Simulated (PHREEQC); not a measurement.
Make-up at 20 °C: 0.94 mol/kgw LiBr, 1.6 mol/kgw MgSO4 and 0.05 mol/kgw KBr. Closed to the air; pH follows from the charge balance.

The numbers come from PHREEQC with the Pitzer model, pitzer.dat.

### Question
Give the saturation index SI = log(IAP/K) of Schoenite (K2Mg(SO4)2:6H2O), Arcanite (K2SO4), Brucite (Mg(OH)2), Kieserite (MgSO4:H2O), Epsomite (MgSO4:7H2O), Hexahydrite (MgSO4:6H2O), before anything precipitates. Which could form?

### Answer
Schoenite -2.56; Arcanite -2.78; Brucite -5.29; Kieserite -1.76; Epsomite -0.31; Hexahydrite -0.60. All of them are undersaturated.
